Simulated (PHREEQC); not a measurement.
A solution holds 0.00053 mol H2S, 0.00061 mol NaHCO3 and 0.00012 mol NaAsO2 per kg of water, at 25 °C. Closed to the air; pH follows from the charge balance.

Computed with PHREEQC (ion-association model, wateq4f.dat).

Precipitation was switched off in this run.

Predict the pH, ionic strength.

pH 6.88; ionic strength 0.000730 mol/kgw.

In which forms is C present?

HCO3- 78 %, CO2 22 % of the C.

Complexes and solids missing from the database can't appear. The polysulfide entries of wateq4f.dat were taken out for this run.
